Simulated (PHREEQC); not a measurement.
PHREEQC input (ion-association model, wateq4f.dat):

```
SOLUTION 1
  temp 20
  units mol/kgw
  pH 7 charge
  S(6) 0.0253
  Ni 0.116
  Cl 0.194
  Na 0.0126
END
```

Output (species under 1e-10 mol/kgw left out):

```
Initial solution 1.

-----------------------------Solution composition------------------------------

	Elements           Molality       Moles

	Cl                1.940e-01   1.940e-01
	Na                1.260e-02   1.260e-02
	Ni                1.160e-01   1.160e-01
	S(6)              2.530e-02   2.530e-02

----------------------------Description of solution----------------------------

                                       pH  =   5.842      Charge balance
                                       pe  =   4.000
                        Activity of water  =   0.995
                 Ionic strength (mol/kgw)  =   3.009e-01
                       Mass of water (kg)  =   1.000e+00
                 Total alkalinity (eq/kg)  =  -4.574e-16
                       Temperature (°C)  =  20.00
                  Electrical balance (eq)  =  -1.866e-12
 Percent error, 100*(Cat-|An|)/(Cat+|An|)  =  -0.00
                               Iterations  =   6
                                  Total H  = 1.110124e+02
                                  Total O  = 5.560742e+01

----------------------------Distribution of species----------------------------

                                               Log       Log       Log    mole V
   Species          Molality    Activity  Molality  Activity     Gamma  cm³/mol

   H+              1.835e-06   1.437e-06    -5.736    -5.842    -0.106      0.00
   OH-             6.953e-09   4.698e-09    -8.158    -8.328    -0.170     (0)
   H2O             5.551e+01   9.946e-01     1.744    -0.002     0.000     18.05
Cl            1.940e-01
   Cl-             1.769e-01   1.207e-01    -0.752    -0.918    -0.166     (0)
   NiCl+           1.070e-02   7.865e-03    -1.971    -2.104    -0.133     (0)
   NiCl2           3.217e-03   3.448e-03    -2.492    -2.462     0.030     (0)
Na            1.260e-02
   Na+             1.242e-02   9.022e-03    -1.906    -2.045    -0.139     (0)
   NaSO4-          1.796e-04   1.298e-04    -3.746    -3.887    -0.141     (0)
Ni            1.160e-01
   Ni+2            8.868e-02   2.593e-02    -1.052    -1.586    -0.534     (0)
   NiSO4           1.339e-02   1.435e-02    -1.873    -1.843     0.030     (0)
   NiCl+           1.070e-02   7.865e-03    -1.971    -2.104    -0.133     (0)
   NiCl2           3.217e-03   3.448e-03    -2.492    -2.462     0.030     (0)
   Ni(SO4)2-2      8.167e-06   2.388e-06    -5.088    -5.622    -0.534     (0)
   NiOH+           2.356e-06   1.732e-06    -5.628    -5.761    -0.133     (0)
   Ni(OH)2         1.158e-09   1.242e-09    -8.936    -8.906     0.030     (0)
S(6)          2.530e-02
   NiSO4           1.339e-02   1.435e-02    -1.873    -1.843     0.030     (0)
   SO4-2           1.171e-02   2.966e-03    -1.931    -2.528    -0.596     (0)
   NaSO4-          1.796e-04   1.298e-04    -3.746    -3.887    -0.141     (0)
   Ni(SO4)2-2      8.167e-06   2.388e-06    -5.088    -5.622    -0.534     (0)
   HSO4-           5.302e-07   3.725e-07    -6.276    -6.429    -0.153     (0)

------------------------------Saturation indices-------------------------------

  Phase               SI** log IAP   log K(293 K,   1 atm)

  Bunsenite        -2.65     10.10   12.75  NiO
  H2(g)           -19.68    -22.81   -3.13  H2
  H2O(g)           -1.64     -0.00    1.64  H2O
  Halite           -4.53     -2.96    1.57  NaCl
  Mirabilite       -5.29     -6.64   -1.35  Na2SO4:10H2O
  Morenosite       -1.73     -4.13   -2.40  NiSO4:7H2O
  Ni(OH)2          -0.33     10.09   10.42  Ni(OH)2
  Ni4(OH)6SO4      -5.83     26.17   32.00  Ni4(OH)6SO4
  O2(g)           -45.55    -48.40   -2.85  O2
  Retgersite       -2.07     -4.13   -2.05  NiSO4:6H2O
  Thenardite       -6.45     -6.62   -0.17  Na2SO4

**For a gas, SI = log10(fugacity). Fugacity = pressure * phi / 1 atm.
  For ideal gases, phi = 1.
```

Precipitation was switched off in this run. Rows of some solids may be left out of the saturation table. The pe isn't typed and stays at its default of 4, so the indices of metals, sulfur and redox gases mean little.
